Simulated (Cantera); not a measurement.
What does this Cantera script print?

```python
import numpy as np
import cantera as ct

gas = ct.Solution("gri30.yaml")
gas.TP = 300, 280000
flame = ct.CounterflowDiffusionFlame(gas, width=0.02)
flame.fuel_inlet.X, flame.fuel_inlet.T = {'C2H4': 1, 'N2': 1.7}, 550
flame.oxidizer_inlet.X, flame.oxidizer_inlet.T = {'O2': 0.21, 'N2': 0.79}, 500
flame.set_refine_criteria(ratio=3, slope=0.12, curve=0.24, prune=0.03)
show = ['OH', 'H', 'NO', 'CO', 'C2H2']

rows = []
print(f"{'mdot':>8s}{'a_max':>10s}{'a_mean':>10s}{'Tmax/K':>9s}" + "".join(f"{s:>11s}" for s in show) + "   (peak mole fractions)")
for i, mdot in enumerate([0.7, 1, 1.6, 2.3, 3.5, 5.2, 7.9]):  # kg/m2/s on the oxidiser side
    flame.oxidizer_inlet.mdot, flame.fuel_inlet.mdot = mdot, 1 * mdot
    flame.solve(loglevel=0, auto=(i == 0))
    if flame.T.max() < max(550, 500) + 100:
        print(f"{mdot:8.3g}  no burning solution found from the previous one")
        break
    dT = np.abs(np.gradient(flame.T, flame.grid))
    rows.append([flame.strain_rate("max"), flame.strain_rate("mean"), flame.T.max(),
                 *(flame.X[gas.species_index(s)].max() for s in show), max(dT[0], dT[-1]) / dT.max()])
    print(f"{mdot:8.3g}{rows[-1][0]:10.1f}{rows[-1][1]:10.1f}{rows[-1][2]:9.1f}" + "".join(f"{x:11.3e}" for x in rows[-1][3:-1]))
```

It prints:

```
    mdot     a_max    a_mean   Tmax/K         OH          H         NO         CO       C2H2   (peak mole fractions)
     0.7     174.8      38.4   2207.7  5.505e-03  2.062e-03  4.042e-04  6.737e-02  5.369e-02
       1     245.0      54.9   2190.5  5.648e-03  2.245e-03  3.900e-04  6.658e-02  5.289e-02
     1.6     383.4      87.8   2167.9  5.821e-03  2.502e-03  3.701e-04  6.580e-02  5.168e-02
     2.3     542.2     126.2   2150.6  5.932e-03  2.719e-03  3.533e-04  6.548e-02  5.078e-02
     3.5     809.3     192.0   2129.1  6.021e-03  2.987e-03  3.300e-04  6.532e-02  4.970e-02
     5.2    1180.1     285.3   2106.7  6.049e-03  3.242e-03  3.030e-04  6.536e-02  4.850e-02
     7.9    1754.7     433.4   2080.1  6.005e-03  3.506e-03  2.684e-04  6.567e-02  4.685e-02
```

Computed with Cantera and GRI-Mech 3.0 (53 species, 325 reactions). GRI-Mech 3.0 was tuned for natural gas; its chemistry of ethylene as a main component is partial and can be far from experiment. GRI-Mech 3.0 has no aromatics or soot, which form on the fuel side of real flames. The maximum strain rate includes the flame's own expansion and is several times the mean.
